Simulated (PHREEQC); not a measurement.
Part of a PHREEQC output (ion-association model, phreeqc.dat) (species under 1e-09 mol/kgw left out):

```
Initial solution 1.

-----------------------------Solution composition------------------------------

	Elements           Molality       Moles

	Ca                2.500e-03   2.500e-03
	Cl                1.600e-02   1.600e-02
	K                 1.100e-02   1.100e-02
	S(6)              1.800e-02   1.800e-02

----------------------------Description of solution----------------------------

                                       pH  =   1.620      Charge balance
                                       pe  =   4.000
    Specific Conductance (µS/cm,   3°C)  = 6539
                        Density (g/cm³)  =   1.00210
                               Volume (L)  =   1.00077
                        Activity of water  =   0.999
                 Ionic strength (mol/kgw)  =   5.375e-02
                       Mass of water (kg)  =   1.000e+00
                 Total alkalinity (eq/kg)  =  -3.600e-02
                       Temperature (°C)  =   2.90
                  Electrical balance (eq)  =   2.220e-16
 Percent error, 100*(Cat-|An|)/(Cat+|An|)  =   0.00
                               Iterations  =   9
                                  Total H  = 1.110484e+02
                                  Total O  = 5.557822e+01

----------------------------Distribution of species----------------------------

                                               Log       Log       Log    mole V
   Species          Molality    Activity  Molality  Activity     Gamma  cm³/mol

   H+              2.803e-02   2.397e-02    -1.552    -1.620    -0.068      0.00
   H2O             5.551e+01   9.987e-01     1.744    -0.001     0.000     18.02
Ca            2.500e-03
   Ca+2            1.859e-03   8.836e-04    -2.731    -3.054    -0.323    -18.30
   CaSO4           5.572e-04   5.641e-04    -3.254    -3.249     0.005      6.29
   CaHSO4+         8.372e-05   6.887e-05    -4.077    -4.162    -0.085     (0)
Cl            1.600e-02
   Cl-             1.600e-02   1.304e-02    -1.796    -1.885    -0.089     16.92
K             1.100e-02
   K+              1.079e-02   8.778e-03    -1.967    -2.057    -0.090      8.11
   KSO4-           2.105e-04   1.746e-04    -3.677    -3.758    -0.081     33.21
S(6)          1.800e-02
   SO4-2           9.267e-03   4.294e-03    -2.033    -2.367    -0.334     10.18
   HSO4-           7.881e-03   6.483e-03    -2.103    -2.188    -0.085     38.01
   CaSO4           5.572e-04   5.641e-04    -3.254    -3.249     0.005      6.29
   KSO4-           2.105e-04   1.746e-04    -3.677    -3.758    -0.081     33.21
   CaHSO4+         8.372e-05   6.887e-05    -4.077    -4.162    -0.085     (0)

------------------------------Saturation indices-------------------------------

  Phase               SI** log IAP   log K(276 K,   1 atm)

  Gypsum           -0.81     -5.42   -4.61  CaSO4:2H2O
  H2(g)           -11.26    -14.29   -3.02  H2
  H2O(g)           -2.12     -0.00    2.12  H2O
  O2(g)           -68.82    -71.51   -2.69  O2
  Sylvite          -4.72     -3.94    0.78  KCl

**For a gas, SI = log10(fugacity). Fugacity = pressure * phi / 1 atm.
  For ideal gases, phi = 1.
```

Problem. What share of the K does its main species hold, and what mean charge does dissolved K carry?

Solution. K+ holds 98 % of the K; over all its species the charge per K is 0.96.

Precipitation was switched off in this run. Complexes and solids missing from the database can't appear. Constants without temperature data keep their 25 °C values here. Rows of some solids may be left out of the saturation table. The pe isn't typed and stays at its default of 4, so the indices of metals, sulfur and redox gases mean little. Solids whose constants lack an enthalpy keep their 25 °C log K in the table.
